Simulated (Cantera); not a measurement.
An isothermal, constant-pressure homogeneous reactor starts with C2H6 : O2 : N2 = 0.0031 : 0.0085 : 1 (molar parts), at 1550 K and 16.0 bar.

Cantera simulation using GRI-Mech 3.0 (53 species, 325 reactions); the numbers are that mechanism's predictions, not measurements. The pressure lies above the range GRI-Mech 3.0 was tuned for (to about 10 atm).

x: mole fraction; the columns are a selection and need not sum to one.

| t (s) | x C2H6 | x O2 | x CH2O | x NO | x CO |
|---|---|---|---|---|---|
| 2.00e-5 | 0.00141 | 0.00788 | 8.78e-5 | [?] | 0.000173 |
| 6.55e-5 | 1.29e-5 | 0.00430 | 3.61e-5 | [?] | 0.00328 |
| 0.000215 | 1.20e-7 | 0.000896 | 2.66e-6 | [?] | 0.00477 |
| 0.000703 | 7.63e-12 | 4.41e-6 | 3.64e-9 | 3.51e-6 | 0.00318 |
| 0.00230 | 3.78e-12 | 2.03e-7 | 8.53e-10 | 3.39e-6 | 0.00295 |
| 0.00754 | 1.07e-12 | 2.37e-8 | 2.84e-10 | 3.20e-6 | 0.00286 |
| 0.0247 | <1e-12 | 3.30e-9 | 1.14e-10 | 3.00e-6 | 0.00280 |
| 0.0809 | <1e-12 | 1.99e-10 | 7.85e-11 | [?] | 0.00274 |
| 0.265 | <1e-12 | 1.43e-11 | 7.24e-11 | [?] | 0.00267 |
| 0.869 | <1e-12 | 1.19e-11 | 6.41e-11 | [?] | 0.00265 |
| 2.85 | <1e-12 | 1.10e-11 | 5.23e-11 | 4.82e-7 | 0.00265 |
| 9.32 | <1e-12 | 1.10e-11 | 3.94e-11 | 5.00e-7 | 0.00265 |
| 30.5 | <1e-12 | 1.10e-11 | 3.64e-11 | [?] | 0.00265 |
| 100 | <1e-12 | 1.10e-11 | 3.64e-11 | [?] | 0.00265 |

Q: What belongs in the gaps?

A: 
- 2.00e-5, x NO: 5.69e-9
- 6.55e-5, x NO: 2.90e-7
- 0.000215, x NO: 1.66e-6
- 0.0809, x NO: 2.71e-6
- 0.265, x NO: 2.04e-6
- 0.869, x NO: 1.00e-6
- 30.5, x NO: 4.18e-7
- 100, x NO: 2.41e-7
